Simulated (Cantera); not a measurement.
What does this Cantera script print?

```python
import numpy as np
import cantera as ct

gas = ct.Solution("gri30.yaml")
gas.TPX = 1100, 830000, {'CH4': 1, 'O2': 3.33, 'N2': 12.5}
reactor = ct.IdealGasReactor(gas, energy="on", clone=False)
net = ct.ReactorNet([reactor])
net.rtol, net.atol = 1e-08, 1e-16
show = ['CH4', 'O2', 'H2', 'H2O2', 'CH2CO', 'NO']
times = np.geomspace(8e-06, 0.1, 16)

steps = ct.SolutionArray(gas, extra=["t"])
rows = []
print(f"{'t/s':>10s}{'T/K':>9s}{'P/Pa':>11s}" + "".join(f"{s:>11s}" for s in show))
for t in times:
    while net.time < t:
        t_next = net.step()
        steps.append(gas.state, t=t_next)
    rows.append([np.interp(t, steps.t, y) for y in (steps.T, steps.P, *steps(*show).X.T)])
    print(f"{t:10.3e}{rows[-1][0]:9.1f}{rows[-1][1]:11.4g}" + "".join(f"{x:11.3e}" for x in rows[-1][2:]))
rate = np.gradient(steps.T, steps.t)
print("integrator steps:", len(steps.t))
if steps.T.max() > steps.T[0] + 200:
    print(f"time of steepest temperature rise: {steps.t[rate.argmax()]:.4e} s")
gas.TPX = 1100, 830000, {'CH4': 1, 'O2': 3.33, 'N2': 12.5}
gas.equilibrate("UV")
print(f"equilibrium (UV): T = {gas.T:.1f} K  " + "  ".join(f"{s} {gas[s].X[0]:.3e}" for s in show))
```

Output:

```
       t/s      T/K       P/Pa        CH4         O2         H2       H2O2      CH2CO         NO
 8.000e-06   1100.0    8.3e+05  5.942e-02  1.979e-01  2.510e-12  2.109e-11  4.448e-25  4.207e-23
 1.500e-05   1100.0    8.3e+05  5.942e-02  1.979e-01  7.474e-12  7.264e-11  1.170e-23  1.488e-22
 2.814e-05   1100.0    8.3e+05  5.942e-02  1.979e-01  2.427e-11  2.494e-10  3.141e-22  5.320e-22
 5.278e-05   1100.0    8.3e+05  5.942e-02  1.979e-01  8.472e-11  8.397e-10  8.379e-21  1.924e-21
 9.899e-05   1100.0    8.3e+05  5.942e-02  1.979e-01  3.170e-10  2.715e-09  2.215e-19  7.090e-21
 1.857e-04   1100.0    8.3e+05  5.942e-02  1.979e-01  1.306e-09  8.238e-09  6.540e-18  2.741e-20
 3.482e-04   1100.0    8.3e+05  5.942e-02  1.979e-01  6.165e-09  2.248e-08  2.371e-16  1.164e-19
 6.531e-04   1100.0    8.3e+05  5.942e-02  1.979e-01  3.371e-08  5.248e-08  1.077e-14  5.760e-19
 1.225e-03   1100.0    8.3e+05  5.941e-02  1.979e-01  1.815e-07  1.003e-07  4.177e-13  3.096e-18
 2.297e-03   1100.2  8.301e+05  5.939e-02  1.978e-01  7.319e-07  1.636e-07  7.258e-12  1.296e-17
 4.309e-03   1100.5  8.304e+05  5.935e-02  1.978e-01  2.587e-06  3.021e-07  8.008e-11  4.659e-17
 8.081e-03   1101.8  8.313e+05  5.919e-02  1.977e-01  1.138e-05  8.353e-07  1.212e-09  2.284e-16
 1.516e-02   1117.7  8.435e+05  5.746e-02  1.961e-01  1.679e-04  1.321e-05  1.913e-07  1.034e-14
 2.843e-02   2552.3  1.933e+06  6.594e-18  7.098e-02  7.480e-04  1.053e-06  5.685e-20  1.415e-02
 5.332e-02   2552.3  1.933e+06  6.594e-18  7.098e-02  7.480e-04  1.053e-06  5.684e-20  1.415e-02
 1.000e-01   2552.3  1.933e+06  6.594e-18  7.098e-02  7.480e-04  1.053e-06  5.684e-20  1.415e-02
integrator steps: 2360
time of steepest temperature rise: 1.7091e-02 s
equilibrium (UV): T = 2552.3 K  CH4 9.411e-18  O2 7.098e-02  H2 7.480e-04  H2O2 1.053e-06  CH2CO 7.750e-20  NO 1.415e-02
```

Cantera simulation using GRI-Mech 3.0 (53 species, 325 reactions); the numbers are that mechanism's predictions, not measurements.
